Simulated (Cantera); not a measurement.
Cantera with NASA thermochemical tables; ideal gases at 1 bar, condensed phases pure. Values are per mole of reaction as written; species without (g) are pure solids or liquids, kept so even where they would boil at 1 bar. NbO: taken at fixed stoichiometry.

### Question
Between 300 and 2873 K, where is each reaction favourable under standard conditions?
- 2 NH3(g) + 3 NbO ⇌ 3 Nb + 2 N(g) + 3 H2O(g)
- 2 Nb + 5 H2O(g) ⇌ Nb2O5 + 5 H2(g)

### Answer
- 2 NH3(g) + 3 NbO ⇌ 3 Nb + 2 N(g) + 3 H2O(g): ΔG° is 1433 kJ at 300 K and 348 kJ at 2873 K; it stays positive (K < 1). ΔH° is 1348 kJ and ΔS° 348 J/K at 2873 K.
- 2 Nb + 5 H2O(g) ⇌ Nb2O5 + 5 H2(g): ΔG° is -623 kJ at 300 K and -363 kJ at 2873 K; it stays negative (K > 1). ΔH° is -467 kJ and ΔS° -36 J/K at 2873 K.
